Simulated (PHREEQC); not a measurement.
Part of a PHREEQC output (ion-association model, phreeqc.dat) (species under 1e-09 mol/kgw left out):

```
Initial solution 1.

-----------------------------Solution composition------------------------------

	Elements           Molality       Moles

	Al                6.000e-04   6.000e-04
	Cl                1.400e-02   1.400e-02
	Mg                6.400e-03   6.400e-03
	S(6)              7.300e-03   7.300e-03

----------------------------Description of solution----------------------------

                                       pH  =   1.987      Charge balance
                                       pe  =   4.000
    Specific Conductance (µS/cm,  25°C)  = 5639
                        Density (g/cm³)  =   0.99814
                               Volume (L)  =   1.00325
                        Activity of water  =   0.999
                 Ionic strength (mol/kgw)  =   3.255e-02
                       Mass of water (kg)  =   1.000e+00
                 Total alkalinity (eq/kg)  =  -1.400e-02
                       Temperature (°C)  =  25.00
                  Electrical balance (eq)  =   2.258e-14
 Percent error, 100*(Cat-|An|)/(Cat+|An|)  =   0.00
                               Iterations  =  12
                                  Total H  = 1.110264e+02
                                  Total O  = 5.553542e+01

----------------------------Distribution of species----------------------------

                                               Log       Log       Log    mole V
   Species          Molality    Activity  Molality  Activity     Gamma  cm³/mol

   H+              1.183e-02   1.031e-02    -1.927    -1.987    -0.060      0.00
   H2O             5.551e+01   9.993e-01     1.744    -0.000     0.000     18.07
Al            6.000e-04
   AlSO4+          3.827e-04   3.238e-04    -3.417    -3.490    -0.073     (0)
   Al+3            1.945e-04   5.608e-05    -3.711    -4.251    -0.540    -41.52
   Al(SO4)2-       2.210e-05   1.870e-05    -4.656    -4.728    -0.073     (0)
   AlHSO4+2        5.795e-07   2.959e-07    -6.237    -6.529    -0.292     (0)
   AlOH+2          1.026e-07   5.401e-08    -6.989    -7.268    -0.279    -27.36
Cl            1.400e-02
   Cl-             1.400e-02   1.177e-02    -1.854    -1.929    -0.075     18.21
Mg            6.400e-03
   Mg+2            5.213e-03   2.793e-03    -2.283    -2.554    -0.271    -21.41
   MgSO4           1.187e-03   1.195e-03    -2.926    -2.922     0.003      5.84
S(6)          7.300e-03
   SO4-2           3.521e-03   1.826e-03    -2.453    -2.739    -0.285     15.07
   HSO4-           2.165e-03   1.830e-03    -2.665    -2.738    -0.073     40.41
   MgSO4           1.187e-03   1.195e-03    -2.926    -2.922     0.003      5.84
   AlSO4+          3.827e-04   3.238e-04    -3.417    -3.490    -0.073     (0)
   Al(SO4)2-       2.210e-05   1.870e-05    -4.656    -4.728    -0.073     (0)
   AlHSO4+2        5.795e-07   2.959e-07    -6.237    -6.529    -0.292     (0)

------------------------------Saturation indices-------------------------------

  Phase               SI** log IAP   log K(298 K,   1 atm)

  Al(OH)3(a)       -9.09      1.71   10.80  Al(OH)3
  Gibbsite         -6.40      1.71    8.11  Al(OH)3
  H2(g)           -12.02    -15.12   -3.10  H2
  H2O(g)           -1.50     -0.00    1.50  H2O
  O2(g)           -59.24    -62.13   -2.89  O2

**For a gas, SI = log10(fugacity). Fugacity = pressure * phi / 1 atm.
  For ideal gases, phi = 1.
```

### Question
What share of the S does its main species hold, and what mean charge does dissolved S carry?

### Answer
SO4-2 holds 48 % of the S; over all its species the charge per S is -1.21.

Precipitation was switched off in this run. Complexes and solids missing from the database can't appear. Rows of some solids may be left out of the saturation table. The pe isn't typed and stays at its default of 4, so the indices of metals, sulfur and redox gases mean little.
